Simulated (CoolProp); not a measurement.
Vapour-liquid equilibrium of R134a (1) + CF3OCH3 (HFE-143m) (2) at -19.05 °C; x and y are mole fractions of (1).

Model: multi-fluid Helmholtz-energy mixture model, Tillner-Roth 1994 and Akasaka 2012; pair parameters Bell 2016, in CoolProp.

```csv
x,bubble pressure (MPa),y at the bubble point,dew pressure at overall composition x (MPa),liquid density (mol/L)
0.05,0.1243,0.059,0.1241,12.28
0.2,0.1279,0.226,0.1273,12.42
0.35,0.1308,0.380,0.1302,12.57
0.5,0.1332,0.527,0.1328,12.73
0.65,0.1351,0.669,0.1349,12.89
0.8,0.1367,0.810,0.1366,13.05
0.95,0.1379,0.952,0.1379,13.23
```

No azeotrope shows between x = 0.05 and 0.95.

Pair parameters are fitted to limited data, so mixtures are less certain than the pure fluids.
